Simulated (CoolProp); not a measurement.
The fluid at 293.15 K and 0.368 MPa (liquid) is heated at constant pressure to 362.5 K. The same conditions are run with several fluids, on thermodynamics alone (safety and materials aside).

The numbers come from the reference Helmholtz-energy equation of state of each fluid (neopentane: Lemmon 2006; R123: Younglove 1994; acetone: Lemmon 2006; R1234ze(Z): Akasaka 2019; 1-butene: Lemmon 2005) in CoolProp.

Task: Rank neopentane, R123, acetone, R1234ze(Z), 1-butene by heat (kJ/kg), highest first.

Result: 1-butene (482), neopentane (430), R1234ze(Z) (268), R123 (219), acetone (155)

```
fluid       final phase  final density (kg/m³)
----------  -----------  ---------------------
neopentane          gas                   9.51
R123                gas                   20.4
acetone          liquid                    708
R1234ze(Z)          gas                   15.0
1-butene            gas                   7.24
```
